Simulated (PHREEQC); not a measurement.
Part of a PHREEQC output (ion-association model, phreeqc.dat) (species under 1e-09 mol/kgw left out):

```
Initial solution 1.

-----------------------------Solution composition------------------------------

	Elements           Molality       Moles

	Na                1.650e-02   1.650e-02
	P                 5.500e-03   5.500e-03

----------------------------Description of solution----------------------------

                                       pH  =  11.541      Charge balance
                                       pe  =   4.000
    Specific Conductance (µS/cm,  25°C)  = 2022
                        Density (g/cm³)  =   0.99805
                               Volume (L)  =   1.00293
                        Activity of water  =   1.000
                 Ionic strength (mol/kgw)  =   2.464e-02
                       Mass of water (kg)  =   1.000e+00
                 Total alkalinity (eq/kg)  =   1.100e-02
                       Temperature (°C)  =  25.00
                  Electrical balance (eq)  =   1.860e-15
 Percent error, 100*(Cat-|An|)/(Cat+|An|)  =   0.00
                               Iterations  =   9
                                  Total H  = 1.110207e+02
                                  Total O  = 5.553233e+01

----------------------------Distribution of species----------------------------

                                               Log       Log       Log    mole V
   Species          Molality    Activity  Molality  Activity     Gamma  cm³/mol

   OH-             4.108e-03   3.514e-03    -2.386    -2.454    -0.068     -3.96
   H2O             5.551e+01   9.996e-01     1.744    -0.000     0.000     18.07
Na            1.650e-02
   Na+             1.643e-02   1.417e-02    -1.784    -1.849    -0.064     -1.30
   NaHPO4-         7.170e-05   6.207e-05    -4.144    -4.207    -0.063     35.27
P             5.500e-03
   HPO4-2          4.037e-03   2.246e-03    -2.394    -2.649    -0.255      7.18
   PO4-3           1.392e-03   3.517e-04    -2.856    -3.454    -0.597    -22.20
   NaHPO4-         7.170e-05   6.207e-05    -4.144    -4.207    -0.063     35.27
   H2PO4-          1.203e-07   1.041e-07    -6.920    -6.982    -0.063     33.35

------------------------------Saturation indices-------------------------------

  Phase               SI** log IAP   log K(298 K,   1 atm)

  H2(g)           -31.13    -34.23   -3.10  H2
  H2O(g)           -1.50     -0.00    1.50  H2O
  O2(g)           -21.02    -23.92   -2.89  O2

**For a gas, SI = log10(fugacity). Fugacity = pressure * phi / 1 atm.
  For ideal gases, phi = 1.
```

### Question
What share of the P does its main species hold, and what mean charge does dissolved P carry?

### Answer
HPO4-2 holds 73 % of the P; over all its species the charge per P is -2.24.

No solid was allowed to form. Rows of some solids may be left out of the saturation table. The pe isn't typed and stays at its default of 4, so the indices of metals, sulfur and redox gases mean little.
